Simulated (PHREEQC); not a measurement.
PHREEQC input (ion-association model, phreeqc.dat):

```
SOLUTION 1
  temp 25
  units mmol/kgw
  pH 7 charge
  Cl 90
  Cd 45
  C(4) 1 CO2(g) -1
END
```

Output (species under 1e-12 mol/kgw left out):

```
Initial solution 1.

-----------------------------Solution composition------------------------------

	Elements           Molality       Moles

	C(4)              3.400e-03   3.400e-03  Equilibrium with CO2(g)
	Cd                4.500e-02   4.500e-02
	Cl                9.000e-02   9.000e-02

----------------------------Description of solution----------------------------

                                       pH  =   4.367      Charge balance
                                       pe  =   4.000
    Specific Conductance (µS/cm,  25°C)  = 4564
                        Density (g/cm³)  =   1.00427
                               Volume (L)  =   1.00411
                        Activity of water  =   0.998
                 Ionic strength (mol/kgw)  =   6.716e-02
                       Mass of water (kg)  =   1.000e+00
                 Total alkalinity (eq/kg)  =  -6.974e-18
                       Total CO2 (mol/kg)  =   3.400e-03
                       Temperature (°C)  =  25.00
                  Electrical balance (eq)  =   5.092e-17
 Percent error, 100*(Cat-|An|)/(Cat+|An|)  =   0.00
                               Iterations  =  10
                                  Total H  = 1.110125e+02
                                  Total O  = 5.551307e+01

----------------------------Distribution of species----------------------------

                                               Log       Log       Log    mole V
   Species          Molality    Activity  Molality  Activity     Gamma  cm³/mol

   H+              5.106e-05   4.298e-05    -4.292    -4.367    -0.075      0.00
   OH-             2.972e-10   2.351e-10    -9.527    -9.629    -0.102     -3.82
   H2O             5.551e+01   9.983e-01     1.744    -0.001     0.000     18.07
C(4)          3.400e-03
   CO2             3.349e-03   3.401e-03    -2.475    -2.468     0.007     34.43
   HCO3-           4.328e-05   3.513e-05    -4.364    -4.454    -0.091     25.05
   CdHCO3+         7.561e-06   6.079e-06    -5.121    -5.216    -0.095     (0)
   (CO2)2          2.090e-07   2.123e-07    -6.680    -6.673     0.007     68.87
   CdCO3           1.641e-10   1.666e-10    -9.785    -9.778     0.007     (0)
   CO3-2           8.826e-11   3.833e-11   -10.054   -10.416    -0.362     -4.38
Cd            4.500e-02
   CdCl+           2.783e-02   2.238e-02    -1.555    -1.650    -0.095      6.48
   Cd+2            1.309e-02   5.472e-03    -1.883    -2.262    -0.379    -18.18
   CdCl2           3.934e-03   3.996e-03    -2.405    -2.398     0.007     23.14
   CdCl3-          1.343e-04   1.080e-04    -3.872    -3.967    -0.095     69.53
   CdHCO3+         7.561e-06   6.079e-06    -5.121    -5.216    -0.095     (0)
   CdOHCl          2.114e-07   2.147e-07    -6.675    -6.668     0.007     (0)
   CdOH+           1.315e-08   1.057e-08    -7.881    -7.976    -0.095     (0)
   Cd2OH+3         2.016e-09   2.833e-10    -8.695    -9.548    -0.852     (0)
   CdCO3           1.641e-10   1.666e-10    -9.785    -9.778     0.007     (0)
Cl            9.000e-02
   Cl-             5.389e-02   4.283e-02    -1.268    -1.368    -0.100     18.29
   CdCl+           2.783e-02   2.238e-02    -1.555    -1.650    -0.095      6.48
   CdCl2           3.934e-03   3.996e-03    -2.405    -2.398     0.007     23.14
   CdCl3-          1.343e-04   1.080e-04    -3.872    -3.967    -0.095     69.53
   CdOHCl          2.114e-07   2.147e-07    -6.675    -6.668     0.007     (0)

------------------------------Saturation indices-------------------------------

  Phase               SI** log IAP   log K(298 K,   1 atm)

  Cd(OH)2          -7.18      6.47   13.65  Cd(OH)2
  CO2(g)           -1.00     -2.47   -1.47  CO2	 Pressure   0.1 atm, phi 0.999
  H2(g)           -16.78    -19.88   -3.10  H2
  H2O(g)           -1.50     -0.00    1.50  H2O
  O2(g)           -49.72    -52.61   -2.89  O2
  Otavite          -0.58    -12.68  -12.10  CdCO3

**For a gas, SI = log10(fugacity). Fugacity = pressure * phi / 1 atm.
  For ideal gases, phi = 1.
```

No solid was allowed to form. Complexes and solids missing from the database can't appear. Rows of some solids may be left out of the saturation table. The pe isn't typed and stays at its default of 4, so the indices of metals, sulfur and redox gases mean little. The printed conductance leaves out ions that have no diffusion coefficient in the database.
